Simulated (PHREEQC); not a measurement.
PHREEQC input (ion-association model, wateq4f.dat):

```
SOLUTION_SPECIES
  PO4-3 + 3H+ = H3PO4  # constants of phreeqc.dat
    -log_k 21.721
    -delta_h -10.1 kJ
SOLUTION 1
  temp 25
  units mmol/kgw
  pH 7 charge
  P 46.11
  K 46
  Na 0.22
END
```

Output (species under 1e-12 mol/kgw left out):

```
Initial solution 1.

-----------------------------Solution composition------------------------------

	Elements           Molality       Moles

	K                 4.600e-02   4.600e-02
	Na                2.200e-04   2.200e-04
	P                 4.611e-02   4.611e-02

----------------------------Description of solution----------------------------

                                       pH  =   4.681      Charge balance
                                       pe  =   4.000
                        Activity of water  =   0.998
                 Ionic strength (mol/kgw)  =   4.647e-02
                       Mass of water (kg)  =   1.000e+00
                 Total alkalinity (eq/kg)  =   1.100e-04
                       Temperature (°C)  =  25.00
                  Electrical balance (eq)  =  -6.257e-12
 Percent error, 100*(Cat-|An|)/(Cat+|An|)  =  -0.00
                               Iterations  =  10
                                  Total H  = 1.111045e+02
                                  Total O  = 5.569066e+01

----------------------------Distribution of species----------------------------

                                               Log       Log       Log    mole V
   Species          Molality    Activity  Molality  Activity     Gamma  cm³/mol

   H+              2.431e-05   2.083e-05    -4.614    -4.681    -0.067      0.00
   OH-             5.878e-10   4.798e-10    -9.231    -9.319    -0.088     (0)
   H2O             5.551e+01   9.984e-01     1.744    -0.001     0.000     18.07
K             4.600e-02
   K+              4.599e-02   3.761e-02    -1.337    -1.425    -0.087     (0)
   KHPO4-          9.998e-06   8.325e-06    -5.000    -5.080    -0.080     (0)
Na            2.200e-04
   Na+             2.200e-04   1.820e-04    -3.658    -3.740    -0.082     (0)
   NaHPO4-         4.839e-08   4.029e-08    -7.315    -7.395    -0.080     (0)
P             4.611e-02
   H2PO4-          4.574e-02   3.809e-02    -1.340    -1.419    -0.080     (0)
   HPO4-2          2.398e-04   1.135e-04    -3.620    -3.945    -0.325     (0)
   H3PO4           1.156e-04   1.168e-04    -3.937    -3.933     0.005     (0)
   KHPO4-          9.998e-06   8.325e-06    -5.000    -5.080    -0.080     (0)
   NaHPO4-         4.839e-08   4.029e-08    -7.315    -7.395    -0.080     (0)
   PO4-3           1.322e-11   2.457e-12   -10.879   -11.610    -0.731     (0)

------------------------------Saturation indices-------------------------------

  Phase               SI** log IAP   log K(298 K,   1 atm)

  H2(g)           -17.36    -20.51   -3.15  H2
  H2O(g)           -1.51     -0.00    1.51  H2O
  O2(g)           -48.46    -51.36   -2.89  O2

**For a gas, SI = log10(fugacity). Fugacity = pressure * phi / 1 atm.
  For ideal gases, phi = 1.
```

No solid was allowed to form. Complexes and solids missing from the database can't appear. H3PO4, which wateq4f.dat lacks, is added to it with the constant of phreeqc.dat. Rows of some solids may be left out of the saturation table. The pe isn't typed and stays at its default of 4, so the indices of metals, sulfur and redox gases mean little.
